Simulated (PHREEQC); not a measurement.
PHREEQC input (ion-association model, phreeqc.dat):

```
SOLUTION 1
  temp 25
  units mol/kgw
  pH 7 charge
  Br 0.0022
  Cl 0.549
  Al 0.023
  Mg 0.24
END
```

Output (species under 1e-12 mol/kgw left out):

```
Initial solution 1.

-----------------------------Solution composition------------------------------

	Elements           Molality       Moles

	Al                2.300e-02   2.300e-02
	Br                2.200e-03   2.200e-03
	Cl                5.490e-01   5.490e-01
	Mg                2.400e-01   2.400e-01

----------------------------Description of solution----------------------------

                                       pH  =   2.774      Charge balance
                                       pe  =   4.000
    Specific Conductance (µS/cm,  25°C)  = 39814
                        Density (g/cm³)  =   1.01836
                               Volume (L)  =   1.00760
                        Activity of water  =   0.986
                 Ionic strength (mol/kgw)  =   8.601e-01
                       Mass of water (kg)  =   1.000e+00
                 Total alkalinity (eq/kg)  =  -2.200e-03
                       Temperature (°C)  =  25.00
                  Electrical balance (eq)  =   1.010e-09
 Percent error, 100*(Cat-|An|)/(Cat+|An|)  =   0.00
                               Iterations  =  12
                                  Total H  = 1.110147e+02
                                  Total O  = 5.550627e+01

----------------------------Distribution of species----------------------------

                                               Log       Log       Log    mole V
   Species          Molality    Activity  Molality  Activity     Gamma  cm³/mol

   H+              2.251e-03   1.682e-03    -2.648    -2.774    -0.126      0.00
   OH-             1.005e-11   5.933e-12   -10.998   -11.227    -0.229     -2.33
   H2O             5.551e+01   9.861e-01     1.744    -0.006     0.000     18.07
Al            2.300e-02
   Al+3            2.295e-02   1.671e-03    -1.639    -2.777    -1.138    -40.10
   AlOH+2          5.052e-05   9.732e-06    -4.297    -5.012    -0.715    -26.55
   Al(OH)2+        6.749e-08   4.471e-08    -7.171    -7.350    -0.179     (0)
   Al(OH)3         3.168e-12   3.862e-12   -11.499   -11.413     0.086     (0)
Br            2.200e-03
   Br-             2.200e-03   1.245e-03    -2.658    -2.905    -0.247     25.32
Cl            5.490e-01
   Cl-             5.490e-01   3.385e-01    -0.260    -0.470    -0.210     18.88
Mg            2.400e-01
   Mg+2            2.400e-01   7.000e-02    -0.620    -1.155    -0.535    -20.28
   MgOH+           2.147e-10   1.490e-10    -9.668    -9.827    -0.159     (0)

------------------------------Saturation indices-------------------------------

  Phase               SI** log IAP   log K(298 K,   1 atm)

  Al(OH)3(a)       -5.27      5.53   10.80  Al(OH)3
  Gibbsite         -2.58      5.53    8.11  Al(OH)3
  H2(g)           -13.60    -16.70   -3.10  H2
  H2O(g)           -1.51     -0.01    1.50  H2O
  O2(g)           -56.10    -59.00   -2.89  O2

**For a gas, SI = log10(fugacity). Fugacity = pressure * phi / 1 atm.
  For ideal gases, phi = 1.
```

No solid was allowed to form. Caution: at this ionic strength the ion-association model is outside its range; a Pitzer model would be the better tool where its parameters exist. Species that the database lacks are ignored. Rows of some solids may be left out of the saturation table. The pe isn't typed and stays at its default of 4, so the indices of metals, sulfur and redox gases mean little.
